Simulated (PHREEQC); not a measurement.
Make-up at 25 °C: 0.00013 mol/kgw PbCl2, 0.00014 mol/kgw NaCl and 0.0057 mol/kgw Zn(NO3)2. Closed to the air; pH follows from the charge balance.

All values are PHREEQC results (ion-association model, phreeqc.dat), not measurements.

Task: Give the saturation index SI = log(IAP/K) of Zn(OH)2(e) (Zn(OH)2), Pb(OH)2 (Pb(OH)2), before anything precipitates. Which could form?

Result: Zn(OH)2(e) -2.69; Pb(OH)2 -1.03. All of them are undersaturated. (pH 5.64.)
